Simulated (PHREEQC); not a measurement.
Part of a PHREEQC output (ion-association model, wateq4f.dat) (species under 1e-09 mol/kgw left out):

```
Initial solution 1.

-----------------------------Solution composition------------------------------

	Elements           Molality       Moles

	Al                6.350e-03   6.350e-03
	Br                1.110e-05   1.110e-05
	Ca                4.700e-04   4.700e-04
	Cl                1.740e-02   1.740e-02  Charge balance
	Fe(3)             3.580e-05   3.580e-05
	K                 3.430e-05   3.430e-05
	Mg                6.750e-03   6.750e-03
	Na                7.660e-02   7.660e-02
	Pb                1.700e-03   1.700e-03
	S(6)              6.040e-02   6.040e-02
	Sr                2.120e-04   2.120e-04
	Zn                1.890e-04   1.890e-04

----------------------------Description of solution----------------------------

                                       pH  =   2.040
                                       pe  =   8.500
                        Activity of water  =   0.997
                 Ionic strength (mol/kgw)  =   1.377e-01
                       Mass of water (kg)  =   1.000e+00
                 Total alkalinity (eq/kg)  =  -2.385e-02
                       Temperature (°C)  =  25.00
                  Electrical balance (eq)  =   5.593e-13
 Percent error, 100*(Cat-|An|)/(Cat+|An|)  =   0.00
                               Iterations  =  13
                                  Total H  = 1.110362e+02
                                  Total O  = 5.574782e+01

----------------------------Distribution of species----------------------------

                                               Log       Log       Log    mole V
   Species          Molality    Activity  Molality  Activity     Gamma  cm³/mol

   H+              1.123e-02   9.120e-03    -1.950    -2.040    -0.090      0.00
   H2O             5.551e+01   9.972e-01     1.744    -0.001     0.000     18.07
Al            6.350e-03
   AlSO4+          4.278e-03   3.229e-03    -2.369    -2.491    -0.122     (0)
   Al(SO4)2-       1.442e-03   1.089e-03    -2.841    -2.963    -0.122     (0)
   Al+3            6.216e-04   9.576e-05    -3.207    -4.019    -0.812     (0)
   AlHSO4+2        7.668e-06   2.611e-06    -5.115    -5.583    -0.468     (0)
   AlOH+2          2.976e-07   1.040e-07    -6.526    -6.983    -0.457     (0)
Br            1.110e-05
   Br-             1.099e-05   8.398e-06    -4.959    -5.076    -0.117     (0)
   PbBr+           1.057e-07   8.077e-08    -6.976    -7.093    -0.117     (0)
Ca            4.700e-04
   Ca+2            2.628e-04   9.375e-05    -3.580    -4.028    -0.448     (0)
   CaSO4           1.932e-04   1.994e-04    -3.714    -3.700     0.014     (0)
   CaHSO4+         1.395e-05   1.066e-05    -4.855    -4.972    -0.117     (0)
Cl            1.740e-02
   Cl-             1.728e-02   1.280e-02    -1.762    -1.893    -0.131     (0)
   PbCl+           1.089e-04   8.320e-05    -3.963    -4.080    -0.117     (0)
   PbCl2           1.635e-06   1.687e-06    -5.787    -5.773     0.014     (0)
   ZnCl+           1.494e-06   1.114e-06    -5.826    -5.953    -0.127     (0)
   FeCl+2          1.973e-07   6.679e-08    -6.705    -7.175    -0.470     (0)
   PbCl3-          2.245e-08   1.715e-08    -7.649    -7.766    -0.117     (0)
   ZnCl2           1.446e-08   1.493e-08    -7.840    -7.826     0.014     (0)
   FeCl2+          4.997e-09   3.817e-09    -8.301    -8.418    -0.117     (0)
Fe(3)         3.580e-05
   FeSO4+          2.649e-05   2.021e-05    -4.577    -4.695    -0.118     (0)
   Fe(SO4)2-       6.170e-06   4.713e-06    -5.210    -5.327    -0.117     (0)
   FeHSO4+2        1.449e-06   4.935e-07    -5.839    -6.307    -0.468     (0)
   Fe+3            1.122e-06   1.728e-07    -5.950    -6.762    -0.812     (0)
   FeOH+2          3.604e-07   1.220e-07    -6.443    -6.914    -0.470     (0)
   FeCl+2          1.973e-07   6.679e-08    -6.705    -7.175    -0.470     (0)
   Fe(OH)2+        5.746e-09   4.418e-09    -8.241    -8.355    -0.114     (0)
   FeCl2+          4.997e-09   3.817e-09    -8.301    -8.418    -0.117     (0)
K             3.430e-05
   K+              3.199e-05   2.368e-05    -4.495    -4.626    -0.131     (0)
   KSO4-           2.308e-06   1.774e-06    -5.637    -5.751    -0.114     (0)
Mg            6.750e-03
   Mg+2            3.537e-03   1.327e-03    -2.451    -2.877    -0.426     (0)
   MgSO4           3.213e-03   3.317e-03    -2.493    -2.479     0.014     (0)
Na            7.660e-02
   Na+             7.274e-02   5.557e-02    -1.138    -1.255    -0.117     (0)
   NaSO4-          3.862e-03   2.970e-03    -2.413    -2.527    -0.114     (0)
Pb            1.700e-03
   PbSO4           9.487e-04   9.793e-04    -3.023    -3.009     0.014     (0)
   Pb+2            4.797e-04   1.633e-04    -3.319    -3.787    -0.468     (0)
   Pb(SO4)2-2      1.609e-04   5.480e-05    -3.793    -4.261    -0.468     (0)
   PbCl+           1.089e-04   8.320e-05    -3.963    -4.080    -0.117     (0)
   PbCl2           1.635e-06   1.687e-06    -5.787    -5.773     0.014     (0)
   PbBr+           1.057e-07   8.077e-08    -6.976    -7.093    -0.117     (0)
   PbCl3-          2.245e-08   1.715e-08    -7.649    -7.766    -0.117     (0)
S(6)          6.040e-02
   SO4-2           3.190e-02   1.066e-02    -1.496    -1.972    -0.476     (0)
   HSO4-           1.253e-02   9.454e-03    -1.902    -2.024    -0.122     (0)
   AlSO4+          4.278e-03   3.229e-03    -2.369    -2.491    -0.122     (0)
   NaSO4-          3.862e-03   2.970e-03    -2.413    -2.527    -0.114     (0)
   MgSO4           3.213e-03   3.317e-03    -2.493    -2.479     0.014     (0)
   Al(SO4)2-       1.442e-03   1.089e-03    -2.841    -2.963    -0.122     (0)
   PbSO4           9.487e-04   9.793e-04    -3.023    -3.009     0.014     (0)
   CaSO4           1.932e-04   1.994e-04    -3.714    -3.700     0.014     (0)
   Pb(SO4)2-2      1.609e-04   5.480e-05    -3.793    -4.261    -0.468     (0)
   SrSO4           8.899e-05   9.186e-05    -4.051    -4.037     0.014     (0)
   ZnSO4           7.835e-05   8.087e-05    -4.106    -4.092     0.014     (0)
   FeSO4+          2.649e-05   2.021e-05    -4.577    -4.695    -0.118     (0)
   Zn(SO4)2-2      2.058e-05   7.009e-06    -4.686    -5.154    -0.468     (0)
   CaHSO4+         1.395e-05   1.066e-05    -4.855    -4.972    -0.117     (0)
   AlHSO4+2        7.668e-06   2.611e-06    -5.115    -5.583    -0.468     (0)
   Fe(SO4)2-       6.170e-06   4.713e-06    -5.210    -5.327    -0.117     (0)
   KSO4-           2.308e-06   1.774e-06    -5.637    -5.751    -0.114     (0)
   FeHSO4+2        1.449e-06   4.935e-07    -5.839    -6.307    -0.468     (0)
Sr            2.120e-04
   Sr+2            1.230e-04   4.419e-05    -3.910    -4.355    -0.445     (0)
   SrSO4           8.899e-05   9.186e-05    -4.051    -4.037     0.014     (0)
Zn            1.890e-04
   Zn+2            8.856e-05   3.236e-05    -4.053    -4.490    -0.437     (0)
   ZnSO4           7.835e-05   8.087e-05    -4.106    -4.092     0.014     (0)
   Zn(SO4)2-2      2.058e-05   7.009e-06    -4.686    -5.154    -0.468     (0)
   ZnCl+           1.494e-06   1.114e-06    -5.826    -5.953    -0.127     (0)
   ZnCl2           1.446e-08   1.493e-08    -7.840    -7.826     0.014     (0)

------------------------------Saturation indices-------------------------------

  Phase               SI** log IAP   log K(298 K,   1 atm)

  Al(OH)3(a)       -8.70      2.10   10.80  Al(OH)3
  AlumK            -7.43    -12.60   -5.17  KAl(SO4)2:12H2O
  Alunite          -6.99     -8.39   -1.40  KAl3(SO4)2(OH)6
  Anglesite         2.03     -5.76   -7.79  PbSO4
  Basaluminite    -20.36      2.34   22.70  Al4(OH)10SO4
  Bianchite        -4.70     -6.47   -1.76  ZnSO4:6H2O
  Boehmite         -6.49      2.10    8.58  AlOOH
  Brucite         -15.64      1.20   16.84  Mg(OH)2
  Celestite         0.31     -6.33   -6.63  SrSO4
  Cotunnite        -2.80     -7.57   -4.77  PbCl2
  Diaspore         -4.78      2.10    6.88  AlOOH
  Epsomite         -2.72     -4.86   -2.14  MgSO4:7H2O
  Fe(OH)2.7Cl.3     1.21     -1.83   -3.04  Fe(OH)2.7Cl0.3
  Fe(OH)3(a)       -5.54     -0.65    4.89  Fe(OH)3
  Gibbsite         -6.01      2.10    8.11  Al(OH)3
  Goethite          0.36     -0.64   -1.00  FeOOH
  Goslarite        -4.51     -6.47   -1.96  ZnSO4:7H2O
  Gypsum           -1.42     -6.00   -4.58  CaSO4:2H2O
  H2(g)           -21.08    -24.23   -3.15  H2
  H2O(g)           -1.51     -0.00    1.51  H2O
  Halite           -4.73     -3.15    1.58  NaCl
  Hematite          2.72     -1.29   -4.01  Fe2O3
  Jarosite(ss)     -6.18    -16.01   -9.83  (K0.77Na0.03H0.2)Fe3(SO4)2(OH)6
  Jarosite-K       -7.41    -16.62   -9.21  KFe3(SO4)2(OH)6
  Jarosite-Na      -7.97    -13.25   -5.28  NaFe3(SO4)2(OH)6
  JarositeH        -8.65    -14.04   -5.39  (H3O)Fe3(SO4)2(OH)6
  Jurbanite        -0.72     -3.95   -3.23  AlOHSO4
  Larnakite        -5.19     -5.47   -0.28  PbO:PbSO4
  Litharge        -12.43      0.29   12.72  PbO
  Maghemite        -7.67     -1.29    6.39  Fe2O3
  Massicot        -12.62      0.29   12.91  PbO
  Minium          -51.74     21.95   73.69  Pb3O4
  Mirabilite       -3.38     -4.49   -1.11  Na2SO4:10H2O
  O2(g)           -41.03    -43.92   -2.89  O2
  Pb(OH)2          -7.86      0.29    8.15  Pb(OH)2
  Pb2O(OH)2       -25.62      0.58   26.20  PbO:Pb(OH)2
  Pb2O3           -39.38     21.66   61.04  Pb2O3
  Pb3O2SO4        -15.58     -5.18   10.40  PbSO4:2PbO
  Pb4(OH)6SO4     -25.99     -4.89   21.10  Pb4(OH)6SO4
  Pb4O3SO4        -26.98     -4.88   22.10  PbSO4:3PbO
  PbMetal         -25.06    -20.79    4.27  Pb
  PbO:0.3H2O      -12.69      0.29   12.98  PbO:0.33H2O
  Plattnerite     -27.93     21.37   49.30  PbO2
  Portlandite     -22.75      0.05   22.80  Ca(OH)2
  Thenardite       -4.30     -4.48   -0.18  Na2SO4
  Zincite(c)      -11.55     -0.41   11.14  ZnO
  Zincosite        -9.47     -6.46    3.01  ZnSO4
  Zn(OH)2-a       -12.86     -0.41   12.45  Zn(OH)2
  Zn(OH)2-b       -12.16     -0.41   11.75  Zn(OH)2
  Zn(OH)2-c       -12.61     -0.41   12.20  Zn(OH)2
  Zn(OH)2-e       -11.91     -0.41   11.50  Zn(OH)2
  Zn(OH)2-g       -12.12     -0.41   11.71  Zn(OH)2
  Zn2(OH)2SO4     -14.37     -6.87    7.50  Zn2(OH)2SO4
  Zn2(OH)3Cl      -19.96     -4.76   15.20  Zn2(OH)3Cl
  Zn3O(SO4)2      -32.36    -13.34   19.02  ZnO:2ZnSO4
  Zn4(OH)6SO4     -36.10     -7.70   28.40  Zn4(OH)6SO4
  Zn5(OH)8Cl2     -48.43     -9.93   38.50  Zn5(OH)8Cl2
  ZnBr2:2H2O      -19.85    -14.64    5.21  ZnBr2:2H2O
  ZnCl2           -15.31     -8.28    7.03  ZnCl2
  ZnMetal         -47.25    -21.49   25.76  Zn
  ZnO(a)          -11.72     -0.41   11.31  ZnO
  ZnSO4:H2O        -5.89     -6.46   -0.57  ZnSO4:H2O

**For a gas, SI = log10(fugacity). Fugacity = pressure * phi / 1 atm.
  For ideal gases, phi = 1.
```

Problem. What share of the Mg does its main species hold, and what mean charge does dissolved Mg carry?

Solution. Mg+2 holds 52 % of the Mg; over all its species the charge per Mg is 1.05.

Precipitation was switched off in this run. Examples of supersaturated solids here: Anglesite, Celestite. Others may be too. Complexes and solids missing from the database can't appear. Rows of some solids may be left out of the saturation table.
